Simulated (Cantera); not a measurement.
Source: NASA polynomial tables (part measured, part estimated), evaluated in Cantera. Values are per mole of reaction as written; species without (g) are pure solids or liquids, kept so even where they would boil at 1 bar. NbO: taken at fixed stoichiometry.

Problem. Between 1775 and 2375 K, where is each reaction favourable under standard conditions?
- 2 NbO + 2 H(g) = 2 Nb + H2O2(g)

Solution. 
- 2 NbO + 2 H(g) = 2 Nb + H2O2(g): ΔG° is 342 kJ at 1775 K and 396 kJ at 2375 K; it stays positive (K < 1). ΔH° is 44 kJ and ΔS° -148 J/K at 2375 K.
